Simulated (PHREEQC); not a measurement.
KOH is added in steps, without added water, to 1 kg of water holding 13 mmol/kgw FeCl3, 46 mmol/kgw MgSO4, 0.046 mmol/kgw NaH2PO4 and 39 mmol/kgw NaCl, at 25 °C. Oxygen is held at 0.21 atm. CO2 from the air is kept out. Precipitation was switched off in this run.

Base run: PHREEQC, ion-association model, wateq4f.dat. Each further column changes one thing. The table gives pH.

```json
[
 {"KOH added (mol)": "0", "base": "2.84", "metal-ligand complexes left out": "2.44", "all activity coefficients set to 1": "2.99", "Debye-Hückel limiting law": "2.60", "Davies equation for every ion": "2.88"},
 {"KOH added (mol)": "0.0071", "base": "3.26", "metal-ligand complexes left out": "2.73", "all activity coefficients set to 1": "3.57", "Debye-Hückel limiting law": "2.89", "Davies equation for every ion": "3.30"},
 {"KOH added (mol)": "0.01775", "base": "4.24", "metal-ligand complexes left out": "4.13", "all activity coefficients set to 1": "4.09", "Debye-Hückel limiting law": "5.00", "Davies equation for every ion": "4.26"},
 {"KOH added (mol)": "0.0284", "base": "6.39", "metal-ligand complexes left out": "6.42", "all activity coefficients set to 1": "6.25", "Debye-Hückel limiting law": "6.73", "Davies equation for every ion": "6.39"},
 {"KOH added (mol)": "0.0355", "base": "7.40", "metal-ligand complexes left out": "7.42", "all activity coefficients set to 1": "7.28", "Debye-Hückel limiting law": "7.48", "Davies equation for every ion": "7.40"},
 {"KOH added (mol)": "0.0426", "base": "8.53", "metal-ligand complexes left out": "8.51", "all activity coefficients set to 1": "8.64", "Debye-Hückel limiting law": "8.45", "Davies equation for every ion": "8.53"},
 {"KOH added (mol)": "0.05325", "base": "10.41", "metal-ligand complexes left out": "10.30", "all activity coefficients set to 1": "10.45", "Debye-Hückel limiting law": "10.51", "Davies equation for every ion": "10.43"},
 {"KOH added (mol)": "0.0639", "base": "11.36", "metal-ligand complexes left out": "11.22", "all activity coefficients set to 1": "11.42", "Debye-Hückel limiting law": "11.47", "Davies equation for every ion": "11.39"},
 {"KOH added (mol)": "0.071", "base": "11.61", "metal-ligand complexes left out": "11.48", "all activity coefficients set to 1": "11.70", "Debye-Hückel limiting law": "11.70", "Davies equation for every ion": "11.63"}
]
```

In at least one series the solution becomes supersaturated in solids that the run did not let form, among them Brucite, Hematite, Strengite, Jarosite-K, Jarosite-Na. H3PO4, which wateq4f.dat lacks, is added to it with the constant of phreeqc.dat.
